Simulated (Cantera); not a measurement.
Input (Python, Cantera) and output of one run.

```python
import numpy as np
import cantera as ct

gas_names = """
    C CCL CCLF3 CCL2 CCL2F2 CCL3 CCL3F CCL4 CF CF2 CF3 CF4 CH CHCL CHCLF2 CHCL2F CHCL3 CHF3 CH2 CH2CLF
    CH2CL2 CH2F2 CH3 CH3CL CH3F CH4 C2 C2CL2 C2CL4 C2CL6 C2F2 C2F4 C2H C2HCL C2HF C2H2,acetylene
    C2H2,vinylidene C2H3,vinyl C2H4 C2H5 C2H6 C3 C3H3,propargyl C3H4,allene C3H4,propyne C3H4,cyclo-
    C3H5,allyl C3H6,propylene C3H6,cyclo- C3H7,n-propyl C3H7,i-propyl C3H8 C4 C4H2 C4H4,1,3-cyclo-
    C4H6,butadiene C4H6,2-butyne C4H6,cyclo- C4H8,1-butene C4H8,cis2-buten C4H8,tr2-butene
    C4H8,isobutene C4H8,cyclo- C4H9,n-butyl C4H9,i-butyl C4H9,s-butyl C4H9,t-butyl C4H10,isobutane
    C4H10,n-butane C5 C5H6,1,3cyclo- C5H8,cyclo- C5H10,1-pentene C5H10,cyclo- C5H11,pentyl
    C5H11,t-pentyl C5H12,n-pentane C5H12,i-pentane CH3C(CH3)2CH3 C6H2 C6H5,phenyl C6H6 C6H10,cyclo-
    C6H12,1-hexene C6H12,cyclo- C6H13,n-hexyl C7H7,benzyl C7H8 C7H14,1-heptene C7H15,n-heptyl
    C7H16,n-heptane C8H8,styrene C8H10,ethylbenz C8H16,1-octene C8H17,n-octyl C8H18,isooctane
    C8H18,n-octane C9H19,n-nonyl C10H8,naphthale C10H21,n-decyl C12H9,o-bipheny C12H10,bipheny CL CLF
    CLF3 CL2 F F2 H HCL HF H2 H2F2 H3F3 H4F4 H5F5 H6F6 H7F7
""".split()
cond_names = """
    C(gr) C6H6(L) C7H8(L) C8H18(L),n-octa
""".split()


def load(file, names, dense=False):
    # The tables refer to 1 bar. Condensed volumes are neglected.
    table = {s.name: s for s in ct.Species.list_from_file(file)}
    out = []
    for n in names:
        d = dict(table[n].input_data)
        d["thermo"] = dict(d["thermo"], **{"reference-pressure": 1e5})
        if dense:
            d["equation-of-state"] = {"model": "constant-volume", "density": "1e6 g/cm^3"}
        out.append(ct.Species.from_dict(d))
    return out


gas = ct.Solution(thermo="ideal-gas", species=load("nasa_gas.yaml", gas_names))
cond = {s.name: ct.Solution(thermo="fixed-stoichiometry", species=[s], name=s.name)
        for s in load("nasa_condensed.yaml", cond_names, dense=True)}
atoms = {
    'CHF3': {'C': 1, 'H': 1, 'F': 3},
    'F2': {'F': 2},
    'H2': {'H': 2},
    'HCl': {'H': 1, 'CL': 1},
}
top_T = {'C(gr)': 4500}  # K; cautious upper limits of use, not melting points


def equilibrate(T, P, feed):
    n = {}
    for name, mol in feed.items():
        for a, k in atoms[name].items():
            n[a] = n.get(a, 0.0) + k * mol
    gas.TPX = T, P, n
    mass = sum(n.values()) * gas.mean_molecular_weight
    gas.equilibrate("TP")
    valid = [c for c in cond.values() if c.min_temp <= T <= top_T.get(c.name, c.max_temp)]
    mix = ct.Mixture([(gas, mass / gas.mean_molecular_weight)] + [(c, 0.0) for c in valid])
    mix.T, mix.P = T, P
    mix.equilibrate("TP", solver="vcs", rtol=1e-11, max_steps=5000)
    return mix


results = []
feed = {'CHF3': 1, 'F2': 0.019, 'H2': 11, 'HCl': 2}  # mol
P = 5.4  # Pa
for T in [1173, 1273, 1373, 1473, 1573, 1673, 1773]:
    mix = equilibrate(T, P, feed)
    results.append((T, P, feed, dict(zip(mix.species_names, mix.species_moles))))

top = {s: max(r[3][s] / sum(r[3][g] for g in gas_names) for r in results) for s in gas_names}
cols = sorted((s for s in top if top[s] > 1e-05), key=lambda s: -top[s])[:8]
seen = [c for c in cond_names if any(r[3].get(c, 0) > 1e-12 for r in results)]
print("log10 of partial pressures in bar; condensed amounts in mol")
print(f"{'T/K':>10s}" + "".join(f"{s[:9]:>10s}" for s in cols + seen))
for T, P, feed, n in results:
    ng = sum(n[g] for g in gas_names)
    print(f"{T:10.4g}" + "".join(f"{np.log10(max(n[s] / ng * P / 1e5, 1e-99)):10.3f}" for s in cols)
          + "".join(f"{n.get(c, 0):10.4g}" for c in seen))
```

It prints:

```
log10 of partial pressures in bar; condensed amounts in mol
       T/K        H2        HF       HCL         H        CL C2H2,acet     C(gr)
      1173    -4.445    -4.962    -5.143    -9.151    -9.907   -11.658         1
      1273    -4.445    -4.962    -5.143    -8.369    -9.138   -10.875         1
      1373    -4.445    -4.962    -5.144    -7.700    -8.480   -10.208         1
      1473    -4.446    -4.962    -5.144    -7.121    -7.911    -9.633    0.9999
      1573    -4.447    -4.963    -5.147    -6.615    -7.414    -9.133    0.9996
      1673    -4.452    -4.965    -5.153    -6.169    -6.978    -8.696    0.9989
      1773    -4.462    -4.969    -5.167    -5.777    -6.596    -8.316    0.9973
```

Method: chemical equilibrium by Gibbs-energy minimisation in Cantera with the NASA 1993 tables (ideal gas, pure condensed phases).
